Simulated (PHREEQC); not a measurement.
Make-up at 20 °C and 300 atm: 3.2 mmol/kgw NH3, 29 mmol/kgw CO2 and 0.32 mmol/kgw K3PO4. Closed to the air; pH follows from the charge balance.

The numbers come from PHREEQC with the ion-association model, phreeqc.dat.

```csv
quantity,before,after
pH,5.39,3.33
ionic strength (mol/kgw),0.00417,0.0105
HPO4-2 (mol/kgw),7.69e-6,7.32e-8
NH3 (mol/kgw),2.68e-7,4.54e-9
KHPO4- (mol/kgw),8.55e-9,7.10e-11
```

### Question
What was changed between the two runs?
A. CO2 left out
B. K3PO4 from 0.00032 to 0.00048 mol/kgw
C. K3PO4 from 0.00032 to 0.00016 mol/kgw
D. NH3 replaced by (NH4)2SiF6 at the same molality
E. K3PO4 from 0.00032 to 0.00064 mol/kgw

### Answer
D, NH3 replaced by (NH4)2SiF6 at the same molality

No solid was allowed to form. Some of these states are supersaturated (in Quartz (slow to form), Chalcedony (slow to form), for instance). Under pressure, the constants of complexes without a molar volume in the database are unreliable. SiF6-2 is the database's only silicon fluoride.
